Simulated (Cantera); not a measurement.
# Pb + CO + NH₃ (metals in furnace atmospheres)

Charge: 1 mol Pb, a varied amount of CO, 0.18 mol NH₃, equilibrated at 1250 °C and 1 atm.

Equilibrium computed with Cantera from the NASA thermochemical tables; the gas is ideal and each condensed phase is pure. Candidate condensed phases: C, C₆H₆, C₇H₈, C₈H₁₈, H₂O, Pb, PbO, PbO₂, Pb₃O₄; 139 gas species. The numbers say what is thermodynamically allowed, not how fast it happens.

From 0.37 mol CO to 0.59 mol CO the condensed part is Pb(l). From 0.69 mol CO to 2.4 mol CO the condensed part is C(graphite) + Pb(l). The main Pb-bearing gas is Pb throughout. The share of Pb in condensed phases is highest at 0.37 mol CO (97.7 %) and lowest at 2.4 mol CO (91.4 %).

```
n(CO) (mol)  log p CO  log p H₂  log p N₂  log p Pb  log p CO₂  n Pb(l)  n C(graphite)
-----------  --------  --------  --------  --------  ---------  -------  -------------
0.37            -0.30     -0.44     -0.92     -1.51      -3.79    0.977              0
0.43            -0.27     -0.47     -0.95     -1.51      -3.76    0.975              0
0.51            -0.24     -0.52     -0.99     -1.51      -3.74    0.973              0
0.59            -0.21     -0.55     -1.03     -1.51      -3.69    0.970              0
0.69            -0.19     -0.60     -1.07     -1.51      -3.65    0.967       0.000135
0.81            -0.17     -0.65     -1.12     -1.51      -3.60    0.964       0.000222
0.95            -0.15     -0.69     -1.17     -1.51      -3.56    0.959       0.000318
1.1             -0.13     -0.74     -1.22     -1.51      -3.53    0.955       0.000417
1.3             -0.11     -0.80     -1.27     -1.51      -3.49    0.948       0.000543
1.5             -0.10     -0.85     -1.32     -1.51      -3.47    0.942       0.000665
1.8             -0.09     -0.91     -1.39     -1.51      -3.44    0.933       0.000842
2.1             -0.08     -0.97     -1.44     -1.51      -3.42    0.923        0.00102
2.4             -0.07     -1.02     -1.49     -1.51      -3.40    0.914        0.00119
```
log p: log10 of the partial pressure in bar; n: condensed amount in mol.
